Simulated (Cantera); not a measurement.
An adiabatic, constant-pressure homogeneous reactor starts with C2H4 : O2 : N2 = 1 : 4.76 : 17.9 (molar parts), equivalence ratio 0.63, at 1700 K and 1.90 bar. Integrator tolerance rtol = 1e-08.

Computed with Cantera and GRI-Mech 3.0 (53 species, 325 reactions). GRI-Mech 3.0 was tuned for natural gas; its chemistry of ethylene as a main component is partial and can be far from experiment.

### Question
What does this change do: 0.11 parts H2 added?

### Answer
```
quantity                                                            before                                    after
---------------------------------  ---------------------------------------  ---------------------------------------
time of steepest temperature rise                                  10.6 µs                                  9.68 µs
temperature at 0.300 s                                              2748 K                                   2757 K
equilibrium temperature                                             2748 K                                   2757 K
x(C2H4) at 0.300 s                   <1e-12 (gas-phase equilibrium <1e-12)    <1e-12 (gas-phase equilibrium <1e-12)
x(O2) at 0.300 s                     0.0681 (gas-phase equilibrium 0.0681)    0.0660 (gas-phase equilibrium 0.0660)
x(NO) at 0.300 s                     0.0188 (gas-phase equilibrium 0.0188)    0.0187 (gas-phase equilibrium 0.0187)
x(N2O) at 0.300 s                  1.39e-6 (gas-phase equilibrium 1.39e-6)  1.39e-6 (gas-phase equilibrium 1.39e-6)
x(OH) at 0.300 s                     0.0157 (gas-phase equilibrium 0.0157)    0.0164 (gas-phase equilibrium 0.0164)
x(CH2CO) at 0.300 s                  <1e-12 (gas-phase equilibrium <1e-12)    <1e-12 (gas-phase equilibrium <1e-12)
```
